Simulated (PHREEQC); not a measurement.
Part of a PHREEQC output (ion-association model, wateq4f.dat) (species under 1e-09 mol/kgw left out):

```
Initial solution 1.

-----------------------------Solution composition------------------------------

	Elements           Molality       Moles

	F                 2.330e-03   2.330e-03
	Tma               1.300e-04   1.300e-04

----------------------------Description of solution----------------------------

                                       pH  =   3.014      Charge balance
                                       pe  =   4.000
                        Activity of water  =   1.000
                 Ionic strength (mol/kgw)  =   1.133e-03
                       Mass of water (kg)  =   1.000e+00
                 Total alkalinity (eq/kg)  =  -2.200e-03
                       Temperature (°C)  =   8.20
                  Electrical balance (eq)  =  -5.421e-20
 Percent error, 100*(Cat-|An|)/(Cat+|An|)  =  -0.00
                               Iterations  =   7
                                  Total H  = 1.110146e+02
                                  Total O  = 5.550622e+01

----------------------------Distribution of species----------------------------

                                               Log       Log       Log    mole V
   Species          Molality    Activity  Molality  Activity     Gamma  cm³/mol

   H+              1.003e-03   9.683e-04    -2.999    -3.014    -0.015      0.00
   H2O             5.551e+01   9.999e-01     1.744    -0.000     0.000     18.02
F             2.330e-03
   HF              1.180e-03   1.180e-03    -2.928    -2.928     0.000     (0)
   F-              1.129e-03   1.087e-03    -2.947    -2.964    -0.016     (0)
   H2F2            6.498e-06   6.499e-06    -5.187    -5.187     0.000     (0)
   HF2-            4.323e-06   4.166e-06    -5.364    -5.380    -0.016     (0)
Tma           1.300e-04
   Tma+            1.300e-04   1.253e-04    -3.886    -3.902    -0.016     (0)

------------------------------Saturation indices-------------------------------

  Phase               SI** log IAP   log K(281 K,   1 atm)

  H2(g)           -14.03    -17.10   -3.07  H2
  H2O(g)           -1.97     -0.00    1.97  H2O
  O2(g)           -61.18    -63.92   -2.75  O2

**For a gas, SI = log10(fugacity). Fugacity = pressure * phi / 1 atm.
  For ideal gases, phi = 1.
```

Q: What share of the F does its main species hold, and what mean charge does dissolved F carry?

A: HF holds 51 % of the F; over all its species the charge per F is -0.49.

This is a speciation only: nothing precipitates in the calculation. Complexes and solids missing from the database can't appear. (CH3)4N+ isn't in the database: it is added as a free cation with an ion size of 4 Å. At this temperature some constants are extrapolated from 25 °C, and those without enthalpy data are left unchanged. Rows of some solids may be left out of the saturation table. The pe isn't typed and stays at its default of 4, so the indices of metals, sulfur and redox gases mean little. Solids whose constants lack an enthalpy keep their 25 °C log K in the table.
